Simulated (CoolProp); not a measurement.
A single-stage vapour-compression cycle with the fluid: evaporating at 230.15 K (dew point), condensing at 264.15 K (bubble point), superheat 10 K, subcooling 2 K, compressor efficiency 0.65, no pressure losses. The same conditions are run with several fluids, on thermodynamics alone (safety and materials aside).

Model: reference Helmholtz-energy equation of state of each fluid (R1234ze(E): Thol 2016; n-perfluorobutane: Gao 2022; isobutene: Lemmon 2005; R407C: Lemmon 2003; R143a: Lemmon and Jacobsen 2000; R236FA: Pan 2012), in CoolProp. Blends and air are pseudo-pure fits.

| fluid | cooling COP | pressure ratio | discharge temperature (K) | refrigerating effect (kJ/kg) | volumetric capacity (kJ/m³) |
|---|---|---|---|---|---|
| R1234ze(E) | 3.91 | ? | 296.8 | ? | 319 |
| n-perfluorobutane | 3.69 | 5.64 | 269.5 | 83.8 | 136 |
| isobutene | ? | 4.90 | 304.4 | 369 | 200 |
| R407C | ? | 5.71 | 327.8 | 209 | 681 |
| R143a | 3.83 | 3.76 | 301.0 | 188 | 1020 |
| R236FA | 3.91 | 6.02 | 291.4 | 149 | 139 |

Complete the blanks.


- R1234ze(E), pressure ratio: 4.91
- R1234ze(E), refrigerating effect (kJ/kg): 176
- isobutene, cooling COP: 3.96
- R407C, cooling COP: 3.13
